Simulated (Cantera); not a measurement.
A freely propagating, adiabatic, planar premixed flame of 8.23 % C2H6, 15.6 % O2, 76.1 % N2, equivalence ratio 1.8, unburnt at 348 K and 43000 Pa; mixture-averaged transport, grid criteria slope 0.08 and curve 0.16, no radiation.

Detailed kinetics in Cantera: GRI-Mech 3.0 (53 species, 325 reactions). Burning velocities carry a grid error of a few per cent, more on coarse grids.

x: mole fraction of selected species; z is measured from the peak of heat release.

```
z (mm)  T (K)  u (m/s)    x C2H6      x O2  x N2O    x H2O2    x C2H2    x HCN
------  -----  -------  --------  --------  -----  --------  --------  -------
-12.4     348   0.0763    0.0819     0.156  <1e-8   1.02e-7   2.05e-7    <1e-8
-8.29     354   0.0781    0.0812     0.154  <1e-8   1.43e-6   4.20e-6    <1e-8
-6.22     375   0.0836    0.0801     0.151  <1e-8       ___       ___    <1e-8
-4.14     480    0.109    0.0756     0.140  <1e-8   4.30e-5  0.000232  5.71e-8
-2.07     825    0.195    0.0534     0.100  <1e-8  0.000177   0.00141  3.59e-7
-1.04    1112    0.270    0.0265    0.0633  <1e-8  0.000182   0.00285  7.21e-7
0        1395    0.347   0.00295    0.0254  <1e-8   3.67e-6   0.00552  1.31e-6
1.04     1528    0.382  0.000191   0.00845  <1e-8   8.04e-8   0.00790  2.06e-6
2.07     1574    0.394   6.59e-5   0.00340  <1e-8   1.88e-8   0.00836  2.50e-6
4.14     1599    0.400   2.10e-5  0.000976  <1e-8     <1e-8   0.00846  2.73e-6
8.29     1609    0.403       ___       ___  <1e-8     <1e-8   0.00846  2.77e-6
16.6     1612    0.403   1.87e-6   5.25e-5  <1e-8     <1e-8   0.00840  2.78e-6
33.2     1614    0.404   1.16e-6   6.16e-6  <1e-8     <1e-8   0.00831  2.77e-6
```

### Question
Complete the blanks.

### Answer

- -6.22, x H2O2: 7.60e-6
- -6.22, x C2H2: 2.91e-5
- 8.29, x C2H6: 5.55e-6
- 8.29, x O2: 0.000239
